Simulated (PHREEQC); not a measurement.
Part of a PHREEQC output (ion-association model, phreeqc.dat) (species under 1e-09 mol/kgw left out):

```
Initial solution 1.

-----------------------------Solution composition------------------------------

	Elements           Molality       Moles

	F                 9.000e-01   9.000e-01

----------------------------Description of solution----------------------------

                                       pH  =   1.317      Charge balance
                                       pe  =   4.000
    Specific Conductance (µS/cm,  25°C)  = 17833
                        Density (g/cm³)  =   1.00404
                               Volume (L)  =   1.01391
                        Activity of water  =   0.984
                 Ionic strength (mol/kgw)  =   5.683e-02
                       Mass of water (kg)  =   1.000e+00
                 Total alkalinity (eq/kg)  =  -9.000e-01
                       Temperature (°C)  =  25.00
                  Electrical balance (eq)  =   7.636e-12
 Percent error, 100*(Cat-|An|)/(Cat+|An|)  =   0.00
                               Iterations  =   9
                                  Total H  = 1.119124e+02
                                  Total O  = 5.550622e+01

----------------------------Distribution of species----------------------------

                                               Log       Log       Log    mole V
   Species          Molality    Activity  Molality  Activity     Gamma  cm³/mol

   H+              5.683e-02   4.822e-02    -1.245    -1.317    -0.071      0.00
   H2O             5.551e+01   9.845e-01     1.744    -0.007     0.000     18.07
F             9.000e-01
   HF              8.003e-01   8.108e-01    -0.097    -0.091     0.006     12.50
   HF2-            4.286e-02   3.488e-02    -1.368    -1.457    -0.089     22.26
   F-              1.397e-02   1.121e-02    -1.855    -1.950    -0.095     -1.12

------------------------------Saturation indices-------------------------------

  Phase               SI** log IAP   log K(298 K,   1 atm)

  H2(g)           -10.68    -13.78   -3.10  H2
  H2O(g)           -1.51     -0.01    1.50  H2O
  O2(g)           -61.93    -64.83   -2.89  O2

**For a gas, SI = log10(fugacity). Fugacity = pressure * phi / 1 atm.
  For ideal gases, phi = 1.
```

**Question.** What share of the F does its main species hold, and what mean charge does dissolved F carry?

**Answer.** HF holds 89 % of the F; over all its species the charge per F is -0.06.

This is a speciation only: nothing precipitates in the calculation. Rows of some solids may be left out of the saturation table. The pe isn't typed and stays at its default of 4, so the indices of metals, sulfur and redox gases mean little. The printed conductance leaves out ions that have no diffusion coefficient in the database.
